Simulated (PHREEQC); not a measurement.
PHREEQC input (ion-association model, wateq4f.dat):

```
SOLUTION_SPECIES
  PO4-3 + 3H+ = H3PO4  # constants of phreeqc.dat
    -log_k 21.721
    -delta_h -10.1 kJ
SOLUTION 1
  temp 25
  units mmol/kgw
  pH 7 charge
  C(4) 8.5
  Na 9.14
  P 0.32
END
```

Output (species under 1e-12 mol/kgw left out):

```
Initial solution 1.

-----------------------------Solution composition------------------------------

	Elements           Molality       Moles

	C(4)              8.500e-03   8.500e-03
	Na                9.140e-03   9.140e-03
	P                 3.200e-04   3.200e-04

----------------------------Description of solution----------------------------

                                       pH  =   8.269      Charge balance
                                       pe  =   4.000
                        Activity of water  =   1.000
                 Ionic strength (mol/kgw)  =   9.485e-03
                       Mass of water (kg)  =   1.000e+00
                 Total alkalinity (eq/kg)  =   8.820e-03
                       Total CO2 (mol/kg)  =   8.500e-03
                       Temperature (°C)  =  25.00
                  Electrical balance (eq)  =   2.639e-16
 Percent error, 100*(Cat-|An|)/(Cat+|An|)  =   0.00
                               Iterations  =   7
                                  Total H  = 1.110211e+02
                                  Total O  = 5.553291e+01

----------------------------Distribution of species----------------------------

                                               Log       Log       Log    mole V
   Species          Molality    Activity  Molality  Activity     Gamma  cm³/mol

   OH-             2.062e-06   1.860e-06    -5.686    -5.730    -0.045     (0)
   H+              5.880e-09   5.380e-09    -8.231    -8.269    -0.039      0.00
   H2O             5.551e+01   9.997e-01     1.744    -0.000     0.000     18.07
C(4)          8.500e-03
   HCO3-           8.267e-03   7.499e-03    -2.083    -2.125    -0.042     (0)
   CO3-2           9.655e-05   6.536e-05    -4.015    -4.185    -0.169     (0)
   CO2             9.054e-05   9.074e-05    -4.043    -4.042     0.001     (0)
   NaHCO3          3.462e-05   3.470e-05    -4.461    -4.460     0.001     (0)
   NaCO3-          1.104e-05   1.001e-05    -4.957    -4.999    -0.042     (0)
Na            9.140e-03
   Na+             9.091e-03   8.228e-03    -2.041    -2.085    -0.043     (0)
   NaHCO3          3.462e-05   3.470e-05    -4.461    -4.460     0.001     (0)
   NaCO3-          1.104e-05   1.001e-05    -4.957    -4.999    -0.042     (0)
   NaHPO4-         3.544e-06   3.215e-06    -5.451    -5.493    -0.042     (0)
P             3.200e-04
   HPO4-2          2.973e-04   2.004e-04    -3.527    -3.698    -0.171     (0)
   H2PO4-          1.914e-05   1.737e-05    -4.718    -4.760    -0.042     (0)
   NaHPO4-         3.544e-06   3.215e-06    -5.451    -5.493    -0.042     (0)
   PO4-3           4.078e-08   1.679e-08    -7.390    -7.775    -0.385     (0)
   H3PO4           1.373e-11   1.376e-11   -10.862   -10.862     0.001     (0)

------------------------------Saturation indices-------------------------------

  Phase               SI** log IAP   log K(298 K,   1 atm)

  CO2(g)           -2.57     -4.04   -1.47  CO2
  H2(g)           -24.54    -27.69   -3.15  H2
  H2O(g)           -1.51     -0.00    1.51  H2O
  Nahcolite        -3.66     -4.21   -0.55  NaHCO3
  Natron           -7.04     -8.36   -1.31  Na2CO3:10H2O
  O2(g)           -34.11    -37.00   -2.89  O2
  Thermonatrite    -8.48     -8.35    0.12  Na2CO3:H2O
  Trona           -11.77    -12.56   -0.80  NaHCO3:Na2CO3:2H2O

**For a gas, SI = log10(fugacity). Fugacity = pressure * phi / 1 atm.
  For ideal gases, phi = 1.
```

This is a speciation only: nothing precipitates in the calculation. H3PO4, which wateq4f.dat lacks, is added to it with the constant of phreeqc.dat. Rows of some solids may be left out of the saturation table. The pe isn't typed and stays at its default of 4, so the indices of metals, sulfur and redox gases mean little.
